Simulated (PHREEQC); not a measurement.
Predominance of Pb at 10 °C: total Pb 0.001 mol/kgw, in an inert sodium salt; pH is set by adding NaOH or an inert acid, and the ionic strength runs from 0.0061 to 0.44 mol/kgw over the map. No CO2 enters from the air. The second axis is log10 of total F in mol/kgw; Pb is present as Pb, under 0.21 atm of O2. The run lets PbF2, Litharge precipitate or redissolve, and no other solid.  Each point names the form that holds most of the Pb.

Computed with PHREEQC (ion-association model, wateq4f.dat).

```
log total F | pH from 1 to 9 in steps of 0.5
    -1 | A  A  A  A  C  C  C  C  C  C  C  C  C  C  C  C  B
  -1.5 | A  A  A  A  A  C  C  C  C  C  C  C  C  C  C  B  B
    -2 | A  A  A  A  A  A  A  A  A  A  A  A  A  A  D  B  B
  -2.5 | A  A  A  A  A  A  A  A  A  A  A  A  A  A  D  B  B
    -3 | A  A  A  A  A  A  A  A  A  A  A  A  A  A  D  B  B
  -3.5 | A  A  A  A  A  A  A  A  A  A  A  A  A  A  D  B  B
    -4 | A  A  A  A  A  A  A  A  A  A  A  A  A  A  D  B  B
  -4.5 | A  A  A  A  A  A  A  A  A  A  A  A  A  A  D  B  B
    -5 | A  A  A  A  A  A  A  A  A  A  A  A  A  A  D  B  B
  -5.5 | A  A  A  A  A  A  A  A  A  A  A  A  A  A  D  B  B
    -6 | A  A  A  A  A  A  A  A  A  A  A  A  A  A  D  B  B
  -6.5 | A  A  A  A  A  A  A  A  A  A  A  A  A  A  D  B  B
    -7 | A  A  A  A  A  A  A  A  A  A  A  A  A  A  D  B  B
```

Key: A = Pb+2, B = Pb3(OH)4+2, C = PbF2 (solid), D = PbOH+.

Phases and species missing from the database can't appear, and slow reactions may keep a real system off this map. At this temperature some constants are extrapolated from 25 °C, and those without enthalpy data are left unchanged.
